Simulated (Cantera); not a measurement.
Standard-state values (1 bar) from the NASA 1993 polynomials, evaluated with Cantera. Values are per mole of reaction as written; species without (g) are pure solids or liquids, kept so even where they would boil at 1 bar.

Between 373 and 773 K, where is each reaction favourable under standard conditions?
- 4 HgO + N2(g) ⇌ 2 NO2(g) + 4 Hg(g)
- 2 HgO + N2(g) ⇌ 2 Hg + 2 NO(g)


- 4 HgO + N2(g) ⇌ 2 NO2(g) + 4 Hg(g): ΔG° is 414 kJ at 373 K and 146 kJ at 773 K; it stays positive (K < 1). ΔH° is 646 kJ and ΔS° 647 J/K at 773 K.
- 2 HgO + N2(g) ⇌ 2 Hg + 2 NO(g): ΔG° is 274 kJ at 373 K and 181 kJ at 773 K; it stays positive (K < 1). ΔH° is 356 kJ and ΔS° 227 J/K at 773 K.
